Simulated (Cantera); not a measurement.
Input: 1 mol CHF3, 0.017 mol Si, 0.68 mol H2, 0.024 mol CH4, held at 2150 K and 6100 Pa.

These are equilibrium values from Cantera (NASA tables, ideal gas, pure condensed phases), not measurements of a reactor. Candidate condensed phases: C, C6H6, C7H8, C8H18, Si, SiC; 113 gas species. Gases not in the tables: C2F6 and larger saturated fluorocarbons. Equilibrium is a limit: real reactors are often held back by kinetics, nucleation or transport.

Base state: HF 0.926, CF4 0.0284, CF2 0.0241, F 0.0143, SiF4 0.00640, CF3 0.00104, CF 0.000132, H 1.37e-5 (mole fractions); condensed: C(graphite).

What changes in the equilibrium state with this change: 0.62 mol HCl added?


```json
[
 {"species": "HF", "before": "0.926", "after": "0.819"},
 {"species": "Cl", "before": "0", "after": "0.129"},
 {"species": "HCl", "before": "0", "after": "0.0441"},
 {"species": "CF4", "before": "0.0284", "after": "2.13e-5"},
 {"species": "CF2", "before": "0.0241", "after": "0.000659"},
 {"species": "F", "before": "0.0143", "after": "0.00236"},
 {"species": "SiF4", "before": "0.00640", "after": "0.00476"},
 {"species": "Cl2", "before": "0", "after": "0.000636"},
 {"species": "ClF", "before": "0", "after": "2.07e-5"},
 {"species": "CF3", "before": "0.00104", "after": "4.69e-6"},
 {"species": "H2", "before": "6.42e-7", "after": "1.84e-5"},
 {"species": "CF", "before": "0.000132", "after": "2.18e-5"},
 {"species": "C(graphite), mol", "before": "0.882", "after": "1.02"}
]
```
The tables' values for SiF3 are old estimates; treat these amounts as uncertain.

What changes in the equilibrium state with this change: pressure from 6100 Pa to 3000 Pa?


| species | before | after |
|---|---|---|
| HF | 0.926 | 0.916 |
| CF2 | 0.0241 | 0.0306 |
| F | 0.0143 | 0.0230 |
| CF4 | 0.0284 | 0.0225 |
| SiF4 | 0.00640 | 0.00634 |
| CF | 0.000132 | 0.000212 |
| H | 1.37e-5 | 1.71e-5 |
| CF3 | 0.00104 | 0.00104 |
| C(graphite), mol | 0.882 | 0.878 |
